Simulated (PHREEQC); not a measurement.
Part of a PHREEQC output (ion-association model, phreeqc.dat) (species under 1e-09 mol/kgw left out):

```
Initial solution 1.

-----------------------------Solution composition------------------------------

	Elements           Molality       Moles

	C(4)              3.180e-02   3.180e-02  Equilibrium with CO2(g)
	Cu(2)             1.400e-01   1.400e-01
	S(6)              1.466e-01   1.466e-01

----------------------------Description of solution----------------------------

                                       pH  =   2.433      Charge balance
                                       pe  =   4.000
    Specific Conductance (µS/cm,  25°C)  = 12448
                        Density (g/cm³)  =   1.01967
                               Volume (L)  =   1.00464
                        Activity of water  =   0.996
                 Ionic strength (mol/kgw)  =   2.843e-01
                       Mass of water (kg)  =   1.000e+00
                 Total alkalinity (eq/kg)  =  -1.320e-02
                       Total CO2 (mol/kg)  =   3.180e-02
                       Temperature (°C)  =  25.00
                  Electrical balance (eq)  =  -1.527e-15
 Percent error, 100*(Cat-|An|)/(Cat+|An|)  =  -0.00
                               Iterations  =  11
                                  Total H  = 1.110258e+02
                                  Total O  = 5.615628e+01

----------------------------Distribution of species----------------------------

                                               Log       Log       Log    mole V
   Species          Molality    Activity  Molality  Activity     Gamma  cm³/mol

   H+              4.702e-03   3.688e-03    -2.328    -2.433    -0.106      0.00
   H2O             5.551e+01   9.957e-01     1.744    -0.002     0.000     18.07
C(4)          3.180e-02
   CO2             3.170e-02   3.384e-02    -1.499    -1.471     0.028     34.43
   CuHCO3+         5.750e-05   4.225e-05    -4.240    -4.374    -0.134     (0)
   (CO2)2          1.969e-05   2.102e-05    -4.706    -4.677     0.028     68.87
   HCO3-           5.606e-06   4.064e-06    -5.251    -5.391    -0.140     25.81
   CuCO3           5.392e-09   5.757e-09    -8.268    -8.240     0.028     (0)
Cu(2)         1.400e-01
   Cu+2            7.035e-02   2.074e-02    -1.153    -1.683    -0.530    -25.64
   CuSO4           6.959e-02   7.430e-02    -1.157    -1.129     0.028     13.09
   CuHCO3+         5.750e-05   4.225e-05    -4.240    -4.374    -0.134     (0)
   CuOH+           8.094e-08   5.601e-08    -7.092    -7.252    -0.160     (0)
   CuCO3           5.392e-09   5.757e-09    -8.268    -8.240     0.028     (0)
   Cu2(OH)2+2      4.710e-09   1.373e-09    -8.327    -8.862    -0.535     (0)
S(6)          1.466e-01
   CuSO4           6.959e-02   7.430e-02    -1.157    -1.129     0.028     13.09
   SO4-2           6.845e-02   1.754e-02    -1.165    -1.756    -0.591     16.40
   HSO4-           8.561e-03   6.290e-03    -2.067    -2.201    -0.134     40.73

------------------------------Saturation indices-------------------------------

  Phase               SI** log IAP   log K(298 K,   1 atm)

  CO2(g)           -0.00     -1.47   -1.47  CO2	 Pressure   1.0 atm, phi 0.994
  H2(g)           -12.92    -16.02   -3.10  H2
  H2O(g)           -1.50     -0.00    1.50  H2O
  O2(g)           -57.46    -60.35   -2.89  O2

**For a gas, SI = log10(fugacity). Fugacity = pressure * phi / 1 atm.
  For ideal gases, phi = 1.
```

### Question
What share of the Cu does its main species hold, and what mean charge does dissolved Cu carry?

### Answer
Cu+2 holds 50 % of the Cu; over all its species the charge per Cu is 1.01.

Precipitation was switched off in this run. Species that the database lacks are ignored. Rows of some solids may be left out of the saturation table. The pe isn't typed and stays at its default of 4, so the indices of metals, sulfur and redox gases mean little.
